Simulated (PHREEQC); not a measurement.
PHREEQC input (ion-association model, phreeqc.dat):

```
SOLUTION 1
  temp 70
  units mol/kgw
  pH 7 charge
  S(-2) 0.099
  Na 0.198
  Cl 0.0009
END
```

Output (species under 1e-08 mol/kgw left out):

```
Initial solution 1.

-----------------------------Solution composition------------------------------

	Elements           Molality       Moles

	Cl                9.000e-04   9.000e-04
	Na                1.980e-01   1.980e-01
	S(-2)             9.900e-02   9.900e-02

----------------------------Description of solution----------------------------

                                       pH  =  11.313      Charge balance
                                       pe  =   4.000
    Specific Conductance (µS/cm,  70°C)  = 45080
                        Density (g/cm³)  =   0.98522
                               Volume (L)  =   1.02378
                        Activity of water  =   0.994
                 Ionic strength (mol/kgw)  =   2.468e-01
                       Mass of water (kg)  =   1.000e+00
                 Total alkalinity (eq/kg)  =   1.971e-01
                       Temperature (°C)  =  70.00
                  Electrical balance (eq)  =   2.189e-12
 Percent error, 100*(Cat-|An|)/(Cat+|An|)  =   0.00
                               Iterations  =   9
                                  Total H  = 1.111120e+02
                                  Total O  = 5.555556e+01

----------------------------Distribution of species----------------------------

                                               Log       Log       Log    mole V
   Species          Molality    Activity  Molality  Activity     Gamma  cm³/mol

   OH-             4.935e-02   3.299e-02    -1.307    -1.482    -0.175     -3.30
   H2O             5.551e+01   9.941e-01     1.744    -0.003     0.000     18.43
Cl            9.000e-04
   Cl-             9.000e-04   6.107e-04    -3.046    -3.214    -0.168     18.40
Na            1.980e-01
   Na+             1.980e-01   1.419e-01    -0.703    -0.848    -0.145      0.46
S(-2)         9.900e-02
   HS-             5.025e-02   3.359e-02    -1.299    -1.474    -0.175     21.62
   S-2             4.875e-02   1.213e-02    -1.312    -1.916    -0.604     (0)
   H2S             5.782e-07   6.120e-07    -6.238    -6.213     0.025     37.27

------------------------------Saturation indices-------------------------------

  Phase               SI** log IAP   log K(343 K,   1 atm)

  H2(g)           -30.81    -33.94   -3.14  H2
  H2O(g)           -0.52     -0.00    0.51  H2O
  H2S(g)           -4.85    -12.79   -7.93  H2S
  Halite           -5.66     -4.06    1.60  NaCl
  O2(g)            -8.79    -11.88   -3.09  O2
  Sulfur           20.44     24.41    3.97  S

**For a gas, SI = log10(fugacity). Fugacity = pressure * phi / 1 atm.
  For ideal gases, phi = 1.
```

This is a speciation only: nothing precipitates in the calculation. With this much S-2 the pH rests on the database's HS-/S-2 constant; if that pK is higher, the solution is more alkaline. At this temperature some constants are extrapolated from 25 °C, and those without enthalpy data are left unchanged. The database's pK near 12.9 for HS-/S-2 is now thought far too low, so its S-2 is overstated. Rows of some solids may be left out of the saturation table. The pe isn't typed and stays at its default of 4, so the indices of metals, sulfur and redox gases mean little. The printed density leaves out species that have no molar volume in the database. Solids whose constants lack an enthalpy keep their 25 °C log K in the table.
